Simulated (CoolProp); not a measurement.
CHF3 (R23) at 270.39 K and 0.936 MPa is throttled through a valve to 0.384 MPa with no heat exchange. Each further row changes one setting.

Values from CoolProp's reference Helmholtz-energy equation of state, Penoncello 2003.

```tsv
case	temperature change (K)	final density (kg/m³)
as stated	-10.3	13.1
outlet pressure 0.115 MPa	-15.8	3.86
outlet pressure 0.499 MPa	-8.1	17.1
```
